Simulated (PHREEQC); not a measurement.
Predominance of Mn at 25 °C: total Mn 2e-05 mol/kgw, in an inert sodium salt; pH is set by adding NaOH or an inert acid, and the ionic strength runs from 0.0011 to 0.14 mol/kgw over the map. No CO2 enters from the air. The second axis is pe, inside the stability field of water, with full redox equilibrium. The run lets Pyrochroite, Pyrolusite, Manganite, Hausmannite, Bixbyite precipitate or redissolve, and no other solid.  Each point names the form that holds most of the Mn.

All values are PHREEQC results (ion-association model, wateq4f.dat), not measurements.

Q: Which form predominates at each of these points? (1) pH 13, pe -7 (Eh -0.41 V); (2) pH 12, pe 6.5 (Eh 0.38 V); (3) pH 13, pe -11.5 (Eh -0.68 V).

A: (1) Pyrochroite (solid); (2) Pyrolusite (solid); (3) Pyrochroite (solid).

Phases and species missing from the database can't appear, and slow reactions may keep a real system off this map.
